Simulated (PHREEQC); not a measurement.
Dissolve 0.0142 mol H2SO4, 0.0076 mol MgCl2 and 0.15 mol CuCl2 per kg of water at 55 °C. Closed to the air; pH follows from the charge balance.

Model: ion-association model, wateq4f.dat, run in PHREEQC.

Question: Give the saturation index SI = log(IAP/K) of Atacamite (Cu2(OH)3Cl), Cu(OH)2 (Cu(OH)2), Epsomite (MgSO4:7H2O), Chalcanthite (CuSO4:5H2O), Tenorite (CuO), before anything precipitates. Which could form?

Answer: Atacamite -4.97; Cu(OH)2 -5.80; Epsomite -3.83; Chalcanthite -2.18; Tenorite -4.77. All of them are undersaturated. (pH 1.74.)

At this temperature some constants are extrapolated from 25 °C, and those without enthalpy data are left unchanged.

A positive SI says that a solid can form, not how fast.
